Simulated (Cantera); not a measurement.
Standard-state values (1 bar) from the NASA 1993 polynomials, evaluated with Cantera. Values are per mole of reaction as written; species without (g) are pure solids or liquids, kept so even where they would boil at 1 bar.

Cl2(g) + 2 CsOH = 2 OH(g) + 2 CsCl, with ΔH° = 26.4 kJ and ΔS° = 149.2 J/K at 300 K.

Question: How far is the shortcut ΔG° ≈ ΔH°(300 K) − T·ΔS°(300 K) from the full temperature-dependent value at 800, 950, 1100, 1250, 1400, 1550 K?

Answer: 
```
T (K)  shortcut (kJ)  full (kJ)  difference (kJ)  difference in log10 K  condensed phases
-----  -------------  ---------  ---------------  ---------------------  ----------------
800            -93.0      -75.3            -17.7                   1.15  CsOH(l), CsCl(s)
950           -115.3      -90.4            -24.9                   1.37  CsOH(l), CsCl(l)
1100          -137.7     -109.8            -27.9                   1.32  CsOH(l), CsCl(l)
1250          -160.1     -129.6            -30.5                   1.28  CsOH(l), CsCl(l)
1400          -182.5     -149.7            -32.9                   1.23  CsOH(l), CsCl(l)
1550          -204.9     -170.0            -34.9                   1.17  CsOH(l), CsCl(l)
```
The shortcut ignores heat capacities and the phase changes listed.
